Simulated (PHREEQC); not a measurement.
PHREEQC input (Pitzer model, pitzer.dat):

```
SOLUTION 1
  temp 25
  units mol/kgw
  pH 7 charge
  Br 5.7
  Li 5.7
  Cl 2.5
  Ba 0.87
  Mg 0.38
END
```

Output (species under 1e-10 mol/kgw left out):

```
Initial solution 1.

-----------------------------Solution composition------------------------------

	Elements           Molality       Moles

	Ba                8.700e-01   8.700e-01
	Br                5.700e+00   5.700e+00
	Cl                2.500e+00   2.500e+00
	Li                5.700e+00   5.700e+00
	Mg                3.800e-01   3.800e-01

----------------------------Description of solution----------------------------

                                       pH  =   4.221      Charge balance
                                       pe  =   4.000
    Specific Conductance (µS/cm,  25°C)  = 208811
                        Density (g/cm³)  =   1.43103
                               Volume (L)  =   1.19660
                        Activity of water  =   0.553
                 Ionic strength (mol/kgw)  =   9.450e+00
                       Mass of water (kg)  =   1.000e+00
                 Total alkalinity (eq/kg)  =   2.201e-15
                       Temperature (°C)  =  25.00
                  Electrical balance (eq)  =   2.223e-13
 Percent error, 100*(Cat-|An|)/(Cat+|An|)  =   0.00
                               Iterations  =  17
                         Gamma iterations  =   7
                      Osmotic coefficient  =   2.17368
                         Density of water  =   0.99704
                                  Total H  = 1.110124e+02
                                  Total O  = 5.550622e+01

----------------------------Distribution of species----------------------------

                                                    MacInnes  MacInnes
                                MacInnes       Log       Log       Log    mole V
   Species          Molality    Activity  Molality  Activity     Gamma  cm³/mol

   H+              1.169e-06   6.018e-05    -5.932    -4.221     1.712      0.00
   OH-             2.615e-09   9.293e-11    -8.583   -10.032    -1.449      9.06
   H2O             5.551e+01   5.525e-01     1.744    -0.258     0.000     18.07
Ba            8.700e-01
   Ba+2            8.700e-01   5.097e+00    -0.060     0.707     0.768     -3.17
Br            5.700e+00
   Br-             5.700e+00   8.486e+00     0.756     0.929     0.173     26.31
Cl            2.500e+00
   Cl-             2.500e+00   1.761e+00     0.398     0.246    -0.152     20.53
Li            5.700e+00
   Li+             5.700e+00   1.633e+02     0.756     2.213     1.457      0.22
Mg            3.800e-01
   Mg+2            3.800e-01   8.357e+01    -0.420     1.922     2.342    -16.29
   MgOH+           1.166e-06   1.191e-06    -5.933    -5.924     0.009     (0)

------------------------------Saturation indices-------------------------------

  Phase               SI** log IAP   log K(298 K,   1 atm)

  Bischofite       -3.73      0.87    4.59  MgCl2:6H2O
  Brucite          -7.26    -18.14  -10.88  Mg(OH)2
  H2O(g)           -1.76     -0.26    1.50  H2O
  MgCl2_2H2O      -12.66      1.90   14.56  MgCl2:2H2O
  MgCl2_4H2O       -5.60      1.38    6.98  MgCl2:4H2O

**For a gas, SI = log10(fugacity). Fugacity = pressure * phi / 1 atm.
  For ideal gases, phi = 1.
```

No solid was allowed to form. Rows of some solids may be left out of the saturation table. The pe isn't typed and stays at its default of 4, so the indices of metals, sulfur and redox gases mean little.
